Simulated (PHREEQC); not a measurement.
Part of a PHREEQC output (ion-association model, wateq4f.dat) (species under 1e-09 mol/kgw left out):

```
Initial solution 1.

-----------------------------Solution composition------------------------------

	Elements           Molality       Moles

	F                 3.410e-03   3.410e-03
	N(-3)             1.500e-04   1.500e-04
	P                 6.000e-03   6.000e-03
	Si                1.100e-04   1.100e-04

----------------------------Description of solution----------------------------

                                       pH  =   2.394      Charge balance
                                       pe  =   4.000
                        Activity of water  =   1.000
                 Ionic strength (mol/kgw)  =   4.540e-03
                       Mass of water (kg)  =   1.000e+00
                 Total alkalinity (eq/kg)  =  -9.260e-03
                       Temperature (°C)  =  25.00
                  Electrical balance (eq)  =   3.808e-17
 Percent error, 100*(Cat-|An|)/(Cat+|An|)  =   0.00
                               Iterations  =  11
                                  Total H  = 1.110341e+02
                                  Total O  = 5.553034e+01

----------------------------Distribution of species----------------------------

                                               Log       Log       Log    mole V
   Species          Molality    Activity  Molality  Activity     Gamma  cm³/mol

   H+              4.312e-03   4.037e-03    -2.365    -2.394    -0.029      0.00
   H2O             5.551e+01   9.998e-01     1.744    -0.000     0.000     18.07
F             3.410e-03
   HF              2.463e-03   2.466e-03    -2.608    -2.608     0.000     (0)
   F-              4.384e-04   4.073e-04    -3.358    -3.390    -0.032     (0)
   SiF6-2          7.807e-05   5.871e-05    -4.108    -4.231    -0.124     (0)
   H2F2            1.583e-05   1.585e-05    -4.801    -4.800     0.000     (0)
   HF2-            4.148e-06   3.854e-06    -5.382    -5.414    -0.032     (0)
N(-3)         1.500e-04
   NH4+            1.500e-04   1.395e-04    -3.824    -3.855    -0.032     (0)
P             6.000e-03
   H2PO4-          3.863e-03   3.599e-03    -2.413    -2.444    -0.031     (0)
   H3PO4           2.137e-03   2.139e-03    -2.670    -2.670     0.000     (0)
   HPO4-2          7.362e-08   5.536e-08    -7.133    -7.257    -0.124     (0)
Si            1.100e-04
   SiF6-2          7.807e-05   5.871e-05    -4.108    -4.231    -0.124     (0)
   H4SiO4          3.193e-05   3.196e-05    -4.496    -4.495     0.000     (0)

------------------------------Saturation indices-------------------------------

  Phase               SI** log IAP   log K(298 K,   1 atm)

  Chalcedony       -0.94     -4.50   -3.55  SiO2
  Cristobalite     -0.91     -4.50   -3.59  SiO2
  H2(g)           -12.79    -15.94   -3.15  H2
  H2O(g)           -1.51     -0.00    1.51  H2O
  NH3(g)          -12.48    -10.71    1.77  NH3
  O2(g)           -57.61    -60.50   -2.89  O2
  Quartz           -0.51     -4.50   -3.98  SiO2
  Silicagel        -1.48     -4.50   -3.02  SiO2
  SiO2(a)          -1.78     -4.50   -2.71  SiO2

**For a gas, SI = log10(fugacity). Fugacity = pressure * phi / 1 atm.
  For ideal gases, phi = 1.
```

**Question.** What share of the Si does its main species hold, and what mean charge does dissolved Si carry?

**Answer.** SiF6-2 holds 71 % of the Si; over all its species the charge per Si is -1.42.

Precipitation was switched off in this run. H3PO4, which wateq4f.dat lacks, is added to it with the constant of phreeqc.dat. SiF6-2 is the database's only silicon fluoride. Rows of some solids may be left out of the saturation table. The pe isn't typed and stays at its default of 4, so the indices of metals, sulfur and redox gases mean little.
